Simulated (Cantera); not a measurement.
Charge: 1 mol Si3N4, 4.7 mol H2O, a varied amount of H2, at 100 Torr.

Equilibrium computed with Cantera from the NASA thermochemical tables; the gas is ideal and each condensed phase is pure. Candidate condensed phases: H2O, Si, SiO2, Si2N2O, Si3N4; 35 gas species. Mutual solubility and eutectic melting of coexisting phases are not modelled. The tables hold silica as quartz up to 1696 K and as liquid above; real silica turns to tridymite and cristobalite and melts near 1996 K. Gases not in the tables: Si(OH)4. Equilibrium is a limit: real reactors are often held back by kinetics, nucleation or transport.

Question: What condenses at these points (T in K, n(H2) in mol): (2223, 85); (2023, 47); (1023, 26); (1423, 2.5); (1823, 14); (1823, 1.4)?

Answer: 
```tsv
T (K)	n(H2) in mol	condensed phases	Si condensed (%)
2223	85	gas only	0.0
2023	47	SiO2	24.5
1023	26	SiO2 + Si2N2O	100.0
1423	2.5	SiO2 + Si2N2O	100.0
1823	14	SiO2	56.4
1823	1.4	SiO2 + Si2N2O	81.9
```
